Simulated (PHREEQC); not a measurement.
Part of a PHREEQC output (ion-association model, phreeqc.dat) (species under 1e-09 mol/kgw left out):

```
Initial solution 1.

-----------------------------Solution composition------------------------------

	Elements           Molality       Moles

	Ca                1.600e-01   1.600e-01
	Cl                3.200e-01   3.200e-01
	Na                2.512e-01   2.512e-01
	P                 2.500e-01   2.500e-01
	S(6)              6.000e-04   6.000e-04

----------------------------Description of solution----------------------------

                                       pH  =   4.093      Charge balance
                                       pe  =   4.000
    Specific Conductance (µS/cm,  25°C)  = 33978
                        Density (g/cm³)  =   1.03409
                               Volume (L)  =   1.01330
                        Activity of water  =   0.985
                 Ionic strength (mol/kgw)  =   5.639e-01
                       Mass of water (kg)  =   1.000e+00
                 Total alkalinity (eq/kg)  =  -2.684e-14
                       Temperature (°C)  =  25.00
                  Electrical balance (eq)  =  -3.256e-13
 Percent error, 100*(Cat-|An|)/(Cat+|An|)  =  -0.00
                               Iterations  =  11
                                  Total H  = 1.115124e+02
                                  Total O  = 5.650862e+01

----------------------------Distribution of species----------------------------

                                               Log       Log       Log    mole V
   Species          Molality    Activity  Molality  Activity     Gamma  cm³/mol

   H+              1.060e-04   8.064e-05    -3.975    -4.093    -0.119      0.00
   H2O             5.551e+01   9.847e-01     1.744    -0.007     0.000     18.07
Ca            1.600e-01
   CaH2PO4+        8.249e-02   5.651e-02    -1.084    -1.248    -0.164     (0)
   Ca+2            7.650e-02   1.953e-02    -1.116    -1.709    -0.593    -16.79
   CaHPO4          8.188e-04   9.324e-04    -3.087    -3.030     0.056     (0)
   CaSO4           1.928e-04   2.196e-04    -3.715    -3.658     0.056      7.50
   CaHSO4+         1.579e-07   1.164e-07    -6.802    -6.934    -0.132     (0)
   CaPO4-          3.993e-08   2.735e-08    -7.399    -7.563    -0.164     (0)
Cl            3.200e-01
   Cl-             3.200e-01   2.054e-01    -0.495    -0.687    -0.192     18.73
Na            2.512e-01
   Na+             2.511e-01   1.800e-01    -0.600    -0.745    -0.145     -0.58
   NaSO4-          8.322e-05   5.702e-05    -4.080    -4.244    -0.164     20.51
   NaHPO4-         4.459e-05   3.055e-05    -4.351    -4.515    -0.164     73.64
P             2.500e-01
   H2PO4-          1.650e-01   1.131e-01    -0.782    -0.947    -0.164     34.53
   CaH2PO4+        8.249e-02   5.651e-02    -1.084    -1.248    -0.164     (0)
   H3PO4           1.179e-03   1.343e-03    -2.928    -2.872     0.056     47.41
   CaHPO4          8.188e-04   9.324e-04    -3.087    -3.030     0.056     (0)
   HPO4-2          4.225e-04   8.706e-05    -3.374    -4.060    -0.686      9.42
   NaHPO4-         4.459e-05   3.055e-05    -4.351    -4.515    -0.164     73.64
   CaPO4-          3.993e-08   2.735e-08    -7.399    -7.563    -0.164     (0)
S(6)          6.000e-04
   SO4-2           3.231e-04   6.322e-05    -3.491    -4.199    -0.709     17.23
   CaSO4           1.928e-04   2.196e-04    -3.715    -3.658     0.056      7.50
   NaSO4-          8.322e-05   5.702e-05    -4.080    -4.244    -0.164     20.51
   HSO4-           6.724e-07   4.956e-07    -6.172    -6.305    -0.132     40.91
   CaHSO4+         1.579e-07   1.164e-07    -6.802    -6.934    -0.132     (0)

------------------------------Saturation indices-------------------------------

  Phase               SI** log IAP   log K(298 K,   1 atm)

  Gypsum           -1.34     -5.92   -4.58  CaSO4:2H2O
  H2(g)           -16.24    -19.34   -3.10  H2
  H2O(g)           -1.51     -0.01    1.50  H2O
  Halite           -3.00     -1.43    1.57  NaCl
  Hydroxyapatite   -0.94     -4.36   -3.42  Ca5(PO4)3OH
  O2(g)           -50.83    -53.72   -2.89  O2

**For a gas, SI = log10(fugacity). Fugacity = pressure * phi / 1 atm.
  For ideal gases, phi = 1.
```

Q: What share of the Ca does its main species hold, and what mean charge does dissolved Ca carry?

A: CaH2PO4+ holds 52 % of the Ca; over all its species the charge per Ca is 1.47.

This is a speciation only: nothing precipitates in the calculation. Rows of some solids may be left out of the saturation table. The pe isn't typed and stays at its default of 4, so the indices of metals, sulfur and redox gases mean little. The printed conductance leaves out ions that have no diffusion coefficient in the database.
